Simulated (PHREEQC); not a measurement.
Part of a PHREEQC output (ion-association model, wateq4f.dat) (species under 1e-09 mol/kgw left out):

```
Initial solution 1.

-----------------------------Solution composition------------------------------

	Elements           Molality       Moles

	Cl                9.600e-05   9.600e-05
	N(5)              2.400e-01   2.400e-01
	Na                2.760e-02   2.760e-02
	P                 5.600e-03   5.600e-03
	Pb                1.200e-01   1.200e-01
	S(6)              1.100e-02   1.100e-02
	Zn                4.800e-05   4.800e-05

----------------------------Description of solution----------------------------

                                       pH  =   4.349      Charge balance
                                       pe  =   4.000
                        Activity of water  =   0.994
                 Ionic strength (mol/kgw)  =   2.702e-01
                       Mass of water (kg)  =   1.000e+00
                 Total alkalinity (eq/kg)  =  -1.924e-13
                       Temperature (°C)  =  20.00
                  Electrical balance (eq)  =  -8.093e-13
 Percent error, 100*(Cat-|An|)/(Cat+|An|)  =  -0.00
                               Iterations  =  13
                                  Total H  = 1.110238e+02
                                  Total O  = 5.629268e+01

----------------------------Distribution of species----------------------------

                                               Log       Log       Log    mole V
   Species          Molality    Activity  Molality  Activity     Gamma  cm³/mol

   H+              5.680e-05   4.473e-05    -4.246    -4.349    -0.104      0.00
   H2O             5.551e+01   9.941e-01     1.744    -0.003     0.000     18.05
Cl            9.600e-05
   Cl-             5.929e-05   4.096e-05    -4.227    -4.388    -0.161     (0)
   PbCl+           3.670e-05   2.709e-05    -4.435    -4.567    -0.132     (0)
   PbCl2           1.817e-09   1.933e-09    -8.741    -8.714     0.027     (0)
   ZnCl+           1.742e-09   1.215e-09    -8.759    -8.915    -0.156     (0)
N(5)          2.400e-01
   NO3-            1.915e-01   1.283e-01    -0.718    -0.892    -0.174     (0)
   PbNO3+          4.846e-02   3.576e-02    -1.315    -1.447    -0.132     (0)
Na            2.760e-02
   Na+             2.750e-02   2.010e-02    -1.561    -1.697    -0.136     (0)
   NaSO4-          1.037e-04   7.566e-05    -3.984    -4.121    -0.137     (0)
   NaHPO4-         2.938e-07   2.143e-07    -6.532    -6.669    -0.137     (0)
P             5.600e-03
   H2PO4-          5.556e-03   4.053e-03    -2.255    -2.392    -0.137     (0)
   H3PO4           2.361e-05   2.512e-05    -4.627    -4.600     0.027     (0)
   HPO4-2          2.022e-05   5.469e-06    -4.694    -5.262    -0.568     (0)
   NaHPO4-         2.938e-07   2.143e-07    -6.532    -6.669    -0.137     (0)
Pb            1.200e-01
   Pb+2            6.355e-02   1.884e-02    -1.197    -1.725    -0.528     (0)
   PbNO3+          4.846e-02   3.576e-02    -1.315    -1.447    -0.132     (0)
   PbSO4           7.724e-03   8.219e-03    -2.112    -2.085     0.027     (0)
   Pb(SO4)2-2      1.128e-04   3.346e-05    -3.948    -4.475    -0.528     (0)
   Pb2OH+3         5.309e-05   3.445e-06    -4.275    -5.463    -1.188     (0)
   PbCl+           3.670e-05   2.709e-05    -4.435    -4.567    -0.132     (0)
   PbOH+           1.107e-05   8.166e-06    -4.956    -5.088    -0.132     (0)
   PbCl2           1.817e-09   1.933e-09    -8.741    -8.714     0.027     (0)
S(6)          1.100e-02
   PbSO4           7.724e-03   8.219e-03    -2.112    -2.085     0.027     (0)
   SO4-2           2.940e-03   7.757e-04    -2.532    -3.110    -0.579     (0)
   Pb(SO4)2-2      1.128e-04   3.346e-05    -3.948    -4.475    -0.528     (0)
   NaSO4-          1.037e-04   7.566e-05    -3.984    -4.121    -0.137     (0)
   HSO4-           4.270e-06   3.031e-06    -5.370    -5.518    -0.149     (0)
   ZnSO4           2.266e-06   2.412e-06    -5.645    -5.618     0.027     (0)
   Zn(SO4)2-2      5.333e-08   1.581e-08    -7.273    -7.801    -0.528     (0)
Zn            4.800e-05
   Zn+2            4.568e-05   1.379e-05    -4.340    -4.860    -0.520     (0)
   ZnSO4           2.266e-06   2.412e-06    -5.645    -5.618     0.027     (0)
   Zn(SO4)2-2      5.333e-08   1.581e-08    -7.273    -7.801    -0.528     (0)
   ZnCl+           1.742e-09   1.215e-09    -8.759    -8.915    -0.156     (0)

------------------------------Saturation indices-------------------------------

  Phase               SI** log IAP   log K(293 K,   1 atm)

  Anglesite         2.98     -4.84   -7.82  PbSO4
  Bianchite        -6.22     -7.99   -1.76  ZnSO4:6H2O
  Clpyromorphite   31.51    -52.92  -84.43  Pb5(PO4)3Cl
  Cotunnite        -5.66    -10.50   -4.84  PbCl2
  Goslarite        -5.99     -7.99   -2.00  ZnSO4:7H2O
  H2(g)           -16.70    -19.83   -3.13  H2
  H2O(g)           -1.64     -0.00    1.64  H2O
  Halite           -7.66     -6.08    1.57  NaCl
  Hxypyromorphite  18.60    -44.19  -62.79  Pb5(PO4)3OH
  Larnakite         2.34      2.14   -0.20  PbO:PbSO4
  Litharge         -5.95      6.97   12.92  PbO
  Massicot         -6.15      6.97   13.12  PbO
  Minium          -37.36     37.61   74.97  Pb3O4
  Mirabilite       -5.18     -6.53   -1.35  Na2SO4:10H2O
  O2(g)           -51.52    -54.37   -2.85  O2
  Pb(OH)2          -1.36      6.97    8.32  Pb(OH)2
  Pb2O(OH)2       -12.26     13.94   26.20  PbO:Pb(OH)2
  Pb2O3           -30.40     30.64   61.04  Pb2O3
  Pb3O2SO4         -1.55      9.11   10.66  PbSO4:2PbO
  Pb4(OH)6SO4      -5.03     16.07   21.10  Pb4(OH)6SO4
  Pb4O3SO4         -6.46     16.08   22.54  PbSO4:3PbO
  PbHPO4            4.56     -6.99  -11.55  PbHPO4
  PbMetal         -13.99     -9.72    4.26  Pb
  PbO:0.3H2O       -6.01      6.97   12.98  PbO:0.33H2O
  Plattnerite     -26.52     23.67   50.18  PbO2
  Thenardite       -6.33     -6.50   -0.17  Na2SO4
  Zincite(c)       -7.58      3.84   11.41  ZnO
  Zincosite       -11.22     -7.97    3.25  ZnSO4
  Zn(NO3)2:6H2O   -10.03     -6.66    3.37  Zn(NO3)2:6H2O
  Zn(OH)2-a        -8.62      3.83   12.45  Zn(OH)2
  Zn(OH)2-b        -7.92      3.83   11.75  Zn(OH)2
  Zn(OH)2-c        -8.37      3.83   12.20  Zn(OH)2
  Zn(OH)2-e        -7.67      3.83   11.50  Zn(OH)2
  Zn(OH)2-g        -7.88      3.83   11.71  Zn(OH)2
  Zn2(OH)2SO4     -11.64     -4.14    7.50  Zn2(OH)2SO4
  Zn2(OH)3Cl      -16.27     -1.07   15.20  Zn2(OH)3Cl
  Zn3(PO4)2:4w     -9.16    -41.20  -32.04  Zn3(PO4)2:4H2O
  Zn3O(SO4)2      -31.90    -12.11   19.80  ZnO:2ZnSO4
  Zn4(OH)6SO4     -24.87      3.53   28.40  Zn4(OH)6SO4
  Zn5(OH)8Cl2     -36.80      1.70   38.50  Zn5(OH)8Cl2
  ZnCl2           -20.88    -13.64    7.25  ZnCl2
  ZnMetal         -39.08    -12.86   26.22  Zn
  ZnO(a)           -7.47      3.84   11.31  ZnO
  ZnSO4:H2O        -7.54     -7.97   -0.44  ZnSO4:H2O

**For a gas, SI = log10(fugacity). Fugacity = pressure * phi / 1 atm.
  For ideal gases, phi = 1.
```

Q: What share of the Pb does its main species hold, and what mean charge does dissolved Pb carry?

A: Pb+2 holds 53 % of the Pb; over all its species the charge per Pb is 1.46.

No solid was allowed to form. Saturation is exceeded, for instance for Clpyromorphite, Hxypyromorphite; the values hold only as long as no solid forms. H3PO4, which wateq4f.dat lacks, is added to it with the constant of phreeqc.dat. The database has no phosphate complexes of Pb, Zn. Rows of some solids may be left out of the saturation table. The pe isn't typed and stays at its default of 4, so the indices of metals, sulfur and redox gases mean little.
